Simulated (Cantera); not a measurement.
An adiabatic, constant-volume homogeneous reactor starts with C₂H₄ : O₂ : N₂ = 1 : 6.12 : 23 (molar parts), equivalence ratio 0.49, at 1100 K and 750 Torr. Integrator tolerance rtol = 1e-08.

Detailed kinetics in Cantera: GRI-Mech 3.0 (53 species, 325 reactions). GRI-Mech 3.0 was tuned for natural gas; its chemistry of ethylene as a main component is partial and can be far from experiment.

What does this change do: initial temperature 1100 to 1773 K?


| quantity | before | after |
|---|---|---|
| time of steepest temperature rise | 4.42 ms | 16.3 µs |
| temperature at 0.100 s | 2442 K | 2762 K |
| equilibrium temperature | 2442 K | 2762 K |
| x(C₂H₄) at 0.100 s | <1e-12 (gas-phase equilibrium <1e-12) | <1e-12 (gas-phase equilibrium <1e-12) |
| x(O₂) at 0.100 s | 0.0957 (gas-phase equilibrium 0.0957) | 0.0909 (gas-phase equilibrium 0.0909) |
| x(NO₂) at 0.100 s | 1.31e-5 (gas-phase equilibrium 1.31e-5) | 1.28e-5 (gas-phase equilibrium 1.28e-5) |
| x(H₂) at 0.100 s | 0.000603 (gas-phase equilibrium 0.000603) | 0.00262 (gas-phase equilibrium 0.00262) |
| x(C₂H) at 0.100 s | <1e-12 (gas-phase equilibrium <1e-12) | <1e-12 (gas-phase equilibrium <1e-12) |

What does this change do: pressure from 750 Torr to 6000 Torr?


| quantity | before | after |
|---|---|---|
| time of steepest temperature rise | 4.42 ms | 11.1 ms |
| temperature at 0.100 s | 2442 K | 2482 K |
| equilibrium temperature | 2442 K | 2482 K |
| x(C₂H₄) at 0.100 s | <1e-12 (gas-phase equilibrium <1e-12) | <1e-12 (gas-phase equilibrium <1e-12) |
| x(O₂) at 0.100 s | 0.0957 (gas-phase equilibrium 0.0957) | 0.0953 (gas-phase equilibrium 0.0953) |
| x(NO₂) at 0.100 s | 1.31e-5 (gas-phase equilibrium 1.31e-5) | 3.82e-5 (gas-phase equilibrium 3.82e-5) |
| x(H₂) at 0.100 s | 0.000603 (gas-phase equilibrium 0.000603) | 0.000266 (gas-phase equilibrium 0.000266) |
| x(C₂H) at 0.100 s | <1e-12 (gas-phase equilibrium <1e-12) | <1e-12 (gas-phase equilibrium <1e-12) |
